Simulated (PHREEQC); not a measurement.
A solution holds 0.078 mol/kgw HF, 0.003 mol/kgw KF and 0.016 mol/kgw (NH4)2SiF6, at 55 °C. Closed to the air; pH follows from the charge balance.

The numbers come from PHREEQC with the ion-association model, phreeqc.dat.

Problem. Give the saturation index SI = log(IAP/K) of Quartz (SiO2), SiO2(a) (SiO2), Chalcedony (SiO2), before anything precipitates. Which could form?

Solution. Quartz -4.85; SiO2(a) -5.94; Chalcedony -5.19. All of them are undersaturated. (pH 2.31.)

Constants without temperature data keep their 25 °C values here. SiF6-2 is the database's only silicon fluoride.

A positive SI says that a solid can form, not how fast.
